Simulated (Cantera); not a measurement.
**Adiabatic ignition**

An adiabatic, constant-pressure homogeneous reactor starts with C3H8 : O2 : N2 = 1 : 15.6 : 147 (molar parts), at 1248 K and 7.90 bar.

Model: GRI-Mech 3.0 (53 species, 325 reactions), integrated in Cantera. GRI-Mech 3.0 was tuned for natural gas; its chemistry of propane as a main component is partial and can be far from experiment.

| t (s) | T (K) | x C3H8 | x O2 | x CO2 | x HCO | x CH2O | x H2O2 |
|---|---|---|---|---|---|---|---|
| 1.00e-6 | 1248 | 0.00611 | 0.0954 | <1e-12 | <1e-12 | 4.72e-10 | 7.64e-11 |
| 4.44e-6 | 1248 | 0.00611 | 0.0954 | 6.43e-12 | <1e-12 | 1.21e-8 | 2.93e-9 |
| 1.97e-5 | 1248 | 0.00611 | 0.0954 | 4.05e-10 | 1.03e-12 | 4.10e-7 | 6.03e-8 |
| 8.77e-5 | 1248 | 0.00606 | 0.0953 | 5.39e-8 | 1.02e-10 | 1.51e-5 | 3.69e-7 |
| 0.000390 | 1248 | 0.00573 | 0.0951 | 7.57e-7 | 1.15e-9 | 0.000129 | 5.71e-7 |
| 0.00173 | 1596 | <1e-12 | 0.0645 | 0.0178 | 2.15e-12 | <1e-12 | 8.13e-8 |
| 0.00770 | 1600 | <1e-12 | 0.0644 | 0.0182 | <1e-12 | <1e-12 | 6.32e-9 |
| 0.0342 | 1600 | <1e-12 | 0.0644 | 0.0182 | <1e-12 | <1e-12 | 6.20e-9 |
| 0.152 | 1600 | <1e-12 | 0.0644 | 0.0182 | <1e-12 | <1e-12 | 6.20e-9 |
| 0.675 | 1600 | <1e-12 | 0.0644 | 0.0182 | <1e-12 | <1e-12 | 6.20e-9 |
| 3.00 | 1600 | <1e-12 | 0.0644 | 0.0182 | <1e-12 | <1e-12 | 6.20e-9 |
x: mole fraction; the columns are a selection and need not sum to one.

```yaml
time_of_steepest_temperature_rise: 1.18 ms
temperature at 3.00 s: 1600 K
equilibrium_temperature: 1597 K
x(C3H8) at 3.00 s: <1e-12 (gas-phase equilibrium <1e-12)
x(O2) at 3.00 s: 0.0644 (gas-phase equilibrium 0.0638)
x(CO2) at 3.00 s: 0.0182 (gas-phase equilibrium 0.0182)
```
